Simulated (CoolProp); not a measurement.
The fluid at 293.15 K and 0.174 MPa is compressed adiabatically to 1.04 MPa with isentropic efficiency 0.6. The same conditions are run with several fluids, on thermodynamics alone (safety and materials aside).

Computed with CoolProp (reference Helmholtz-energy equation of state of each fluid (sulfur dioxide: Gao 2016; CF3OCH3 (HFE-143m): Akasaka 2012; dimethyl ether: Wu 2011; cyclopropane: Polt 1992; normal hydrogen: Leachman 2009)). The equations of Platzer and Polt are older, rougher fits.

```json
[
 {"fluid": "sulfur dioxide", "work (kJ/kg)": "131", "final temperature (K)": "491.6", "final density (kg/m³)": "16.8"},
 {"fluid": "CF3OCH3 (HFE-143m)", "work (kJ/kg)": "72.3", "final temperature (K)": "376.2", "final density (kg/m³)": "37.6"},
 {"fluid": "dimethyl ether", "work (kJ/kg)": "?", "final temperature (K)": "?", "final density (kg/m³)": "15.3"},
 {"fluid": "cyclopropane", "work (kJ/kg)": "187", "final temperature (K)": "415.3", "final density (kg/m³)": "13.5"},
 {"fluid": "normal hydrogen", "work (kJ/kg)": "4720", "final temperature (K)": "618.3", "final density (kg/m³)": "?"}
]
```

### Question
Fill in the missing entries.

### Answer

- dimethyl ether, work (kJ/kg): 167
- dimethyl ether, final temperature (K): 405.0
- normal hydrogen, final density (kg/m³): 0.406
